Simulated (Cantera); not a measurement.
A freely propagating, adiabatic, planar premixed flame of C2H6 : O2 : N2 = 1 : 3.54 : 13.3 (molar parts), equivalence ratio 0.99, unburnt at 598 K and 5100 Torr; mixture-averaged transport, grid criteria slope 0.08 and curve 0.16, no radiation.

Cantera simulation using GRI-Mech 3.0 (53 species, 325 reactions); the numbers are that mechanism's predictions, not measurements. Burning velocities carry a grid error of a few per cent, more on coarse grids.

What does this change do: N2 13.3 to 17 parts?


```json
[
 {"quantity": "laminar burning velocity", "before": "87.4 cm/s", "after": "54.7 cm/s"},
 {"quantity": "thermal thickness", "before": "0.0612 mm", "after": "0.0871 mm"},
 {"quantity": "peak x(H2O2)", "before": "0.000274", "after": "0.000252"},
 {"quantity": "peak x(C2H2)", "before": "0.00117", "after": "0.000805"}
]
```

What does this change do: 1 parts CO2 added?


```csv
quantity,before,after
laminar burning velocity,87.4 cm/s,64.5 cm/s
thermal thickness,0.0612 mm,0.0756 mm
peak x(H2O2),0.000274,0.000291
peak x(C2H2),0.00117,0.000976
```

What does this change do: O2 3.54 to 2.7 parts?


| quantity | before | after |
|---|---|---|
| laminar burning velocity | 87.4 cm/s | 39.3 cm/s |
| thermal thickness | 0.0612 mm | 0.109 mm |
| peak x(H2O2) | 0.000274 | 0.000255 |
| peak x(C2H2) | 0.00117 | 0.00265 |
